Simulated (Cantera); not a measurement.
An isothermal, constant-pressure homogeneous reactor starts with C2H4 : O2 : N2 = 0.0023 : 0.0075 : 1 (molar parts), equivalence ratio 0.92, at 1500 K and 0.987 atm.

Computed with Cantera and GRI-Mech 3.0 (53 species, 325 reactions). GRI-Mech 3.0 was tuned for natural gas; its chemistry of ethylene as a main component is partial and can be far from experiment.

x: mole fraction; the columns are a selection and need not sum to one.

```csv
t (s),x C2H4,x O2,x HCN,x CH4,x HO2
1.00e-5,0.00228,0.00743,<1e-12,<1e-12,2.72e-11
6.47e-5,0.00228,0.00743,<1e-12,4.93e-11,2.01e-9
0.000419,(withheld),(withheld),(withheld),(withheld),(withheld)
0.00271,<1e-12,0.00154,1.26e-11,<1e-12,3.35e-7
0.0176,<1e-12,(withheld),<1e-12,<1e-12,(withheld)
0.114,<1e-12,0.000616,<1e-12,<1e-12,3.69e-8
0.737,<1e-12,0.000589,<1e-12,<1e-12,2.94e-9
4.77,<1e-12,0.000588,<1e-12,<1e-12,5.39e-10
30.9,<1e-12,0.000588,<1e-12,<1e-12,5.04e-10
200,<1e-12,0.000588,<1e-12,<1e-12,5.04e-10
```

### Question
What belongs in the gaps?

### Answer

- 0.000419, x C2H4: 0.000635
- 0.000419, x O2: 0.00567
- 0.000419, x HCN: 1.00e-6
- 0.000419, x CH4: 4.75e-5
- 0.000419, x HO2: 5.06e-6
- 0.0176, x O2: 0.000830
- 0.0176, x HO2: 1.48e-7
